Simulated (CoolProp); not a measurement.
A single-stage vapour-compression cycle with the fluid: evaporating at 289.15 K (dew point), condensing at 311.15 K (bubble point), superheat 10 K, subcooling 2 K, compressor efficiency 0.8, no pressure losses. The same conditions are run with several fluids, on thermodynamics alone (safety and materials aside).

The numbers come from the reference Helmholtz-energy equation of state of each fluid (R1234ze(Z): Akasaka 2019; acetone: Lemmon 2006; R1336mzz(E): Akasaka 2023; carbonyl sulfide: Lemmon 2006; C3F8 (R218): Lemmon 2006; vinyl chloride: Thol 2022) in CoolProp.

Task: Rank R1234ze(Z), acetone, R1336mzz(E), carbonyl sulfide, C3F8 (R218), vinyl chloride by cooling COP, highest first.

Result: acetone (9.94), R1234ze(Z) (9.83), vinyl chloride (9.72), R1336mzz(E) (9.67), carbonyl sulfide (9.23), C3F8 (R218) (8.62)

```
fluid             pressure ratio  discharge temperature (K)  refrigerating effect (kJ/kg)  volumetric capacity (kJ/m³)
----------------  --------------  -------------------------  ----------------------------  ---------------------------
R1234ze(Z)                  2.12                      325.8                           195                         1210
acetone                     2.55                      338.6                           514                          251
R1336mzz(E)                 2.14                      318.9                           133                         1290
carbonyl sulfide            1.71                      342.1                           236                         6620
C3F8 (R218)                 1.80                      316.3                          67.0                         4100
vinyl chloride              1.91                      338.3                           309                         2460
```
